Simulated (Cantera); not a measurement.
A closed system holds: 1 mol Al, 0.029 mol O₂, a varied amount of H₂, held at 0.00230 bar.

Cantera equilibrium calculation (NASA polynomials, part measured and part estimated; ideal gas, pure solids and liquids). Candidate condensed phases: Al, Al₂O₃, H₂O; 19 gas species. Mutual solubility and eutectic melting of coexisting phases are not modelled. The numbers say what is thermodynamically allowed, not how fast it happens.

What condenses at these points (T in K, n(H₂) in mol): (1623, 2.2); (1823, 36); (1923, 73); (1323, 73); (1523, 8.8); (1623, 8.8)?


```json
[
 {"T (K)": "1623", "n(H₂) in mol": "2.2", "condensed phases": "Al", "Al condensed (%)": "79.4"},
 {"T (K)": "1823", "n(H₂) in mol": "36", "condensed phases": "gas only", "Al condensed (%)": "0.0"},
 {"T (K)": "1923", "n(H₂) in mol": "73", "condensed phases": "gas only", "Al condensed (%)": "0.0"},
 {"T (K)": "1323", "n(H₂) in mol": "73", "condensed phases": "Al + Al₂O₃", "Al condensed (%)": "97.2"},
 {"T (K)": "1523", "n(H₂) in mol": "8.8", "condensed phases": "Al + Al₂O₃", "Al condensed (%)": "80.7"},
 {"T (K)": "1623", "n(H₂) in mol": "8.8", "condensed phases": "Al", "Al condensed (%)": "52.9"}
]
```
